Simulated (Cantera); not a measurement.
An adiabatic, constant-pressure homogeneous reactor starts with 5.62 % C2H4, 22.5 % O2, 71.9 % N2, equivalence ratio 0.75, at 1048 K and 1.00 bar.

Cantera simulation using GRI-Mech 3.0 (53 species, 325 reactions); the numbers are that mechanism's predictions, not measurements. GRI-Mech 3.0 was tuned for natural gas; its chemistry of ethylene as a main component is partial and can be far from experiment.

Question: Predict: time of steepest temperature rise; temperature at 4.00 s; equilibrium temperature; x(O2) at 4.00 s; x(H) at 4.00 s; x(NO2) at 4.00 s; x(NO) at 4.00 s; x(CO2) at 4.00 s.

Answer: 
```
Quantity                                                             Value
---------------------------------  ---------------------------------------
time of steepest temperature rise                                  29.3 ms
temperature at 4.00 s                                               2592 K
equilibrium temperature                                             2592 K
x(O2) at 4.00 s                      0.0559 (gas-phase equilibrium 0.0559)
x(H) at 4.00 s                     0.00232 (gas-phase equilibrium 0.00232)
x(NO2) at 4.00 s                   5.47e-6 (gas-phase equilibrium 5.47e-6)
x(NO) at 4.00 s                      0.0131 (gas-phase equilibrium 0.0131)
x(CO2) at 4.00 s                     0.0879 (gas-phase equilibrium 0.0879)
```
